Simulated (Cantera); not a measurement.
Standard-state values (1 bar) from the NASA 1993 polynomials, evaluated with Cantera. Values are per mole of reaction as written; species without (g) are pure solids or liquids, kept so even where they would boil at 1 bar. VO: taken at fixed stoichiometry.

**Question.** Between 1275 and 2175 K, where is each reaction favourable under standard conditions?
- V2O3 = VO2(g) + VO
- V2O5 = O3(g) + 2 VO

**Answer.** 
- V2O3 = VO2(g) + VO: ΔG° is 309 kJ at 1275 K and 156 kJ at 2175 K; it stays positive (K < 1). ΔH° is 558 kJ and ΔS° 185 J/K at 2175 K.
- V2O5 = O3(g) + 2 VO: ΔG° is 621 kJ at 1275 K and 519 kJ at 2175 K; it stays positive (K < 1). ΔH° is 875 kJ and ΔS° 164 J/K at 2175 K.
